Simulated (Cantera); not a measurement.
A perfectly stirred reactor is fed with C2H6 : O2 : N2 = 1 : 2.33 : 8.77 (molar parts), at 13.0 bar; it is adiabatic with a 598 K inlet, and is followed from long to short residence time, starting on the burning branch (τ in s: 0.15, 0.059, 0.023, 0.0087, 0.0034, 0.0013, 0.0005, 0.00019, 7.5e-05, 2.9e-05).

Cantera simulation using GRI-Mech 3.0 (53 species, 325 reactions); the numbers are that mechanism's predictions, not measurements. The pressure lies above the range GRI-Mech 3.0 was tuned for (to about 10 atm).

### Question
What does this change do: 0.56 parts H2 added?

### Answer
| quantity | before | after |
|---|---|---|
| blow-out, bracketed by the residence times tried | burning at 29.0 µs, the shortest tried | burning at 75.0 µs, out at 29.0 µs |
| x(C2H6) at τ = 0.150 s | 9.37e-8 | 1.34e-7 |
| x(O2) at τ = 0.150 s | 1.20e-5 | 1.37e-5 |
| x(H2) at τ = 0.150 s | 0.0676 | 0.0954 |
| x(CO) at τ = 0.150 s | 0.102 | 0.106 |
| x(O) at τ = 0.150 s | 4.97e-7 | 1.78e-7 |
| x(C2H6) at τ = 1.30 ms | 1.18e-5 | 1.77e-5 |
| x(O2) at τ = 1.30 ms | 0.000933 | 0.00109 |
| x(H2) at τ = 1.30 ms | 0.0582 | 0.0763 |
| x(CO) at τ = 1.30 ms | 0.0940 | 0.0921 |
| x(O) at τ = 1.30 ms | 2.72e-6 | 1.61e-6 |
